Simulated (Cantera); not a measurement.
Charge: 1 mol Si3N4, 0.35 mol CO2, 8.3 mol N2, at 1500 °C and 16.0 Pa.

Cantera equilibrium calculation (NASA polynomials, part measured and part estimated; ideal gas, pure solids and liquids). Candidate condensed phases: C, Si, SiC, SiO2, Si2N2O, Si3N4; 34 gas species. Mutual solubility and eutectic melting of coexisting phases are not modelled. The tables' values for SiN are old estimates; treat these amounts as uncertain. Equilibrium is a limit: real reactors are often held back by kinetics, nucleation or transport.

Base state: N2 0.923, SiO 0.0577, Si 0.0133, CO 0.00508, Si2N 0.000129, Si2C 0.000123, SiN 7.79e-5, Si2 7.43e-5 (mole fractions); condensed: Si(l) + SiC(s).

Task: What changes in the equilibrium state with this change: Si3N4 replaced by SiC?

Result: 
| species | before | after |
|---|---|---|
| N2 | 0.923 | 0.920 |
| CO | 0.00508 | 0.0593 |
| SiO | 0.0577 | 0.0183 |
| Si | 0.0133 | 0.00220 |
| Si3 | 1.79e-5 | 8.01e-8 |
| Si2N | 0.000129 | 3.49e-6 |
| Si(l), mol | 1.91 | 0 |
| SiC(s), mol | 0.292 | 0.815 |
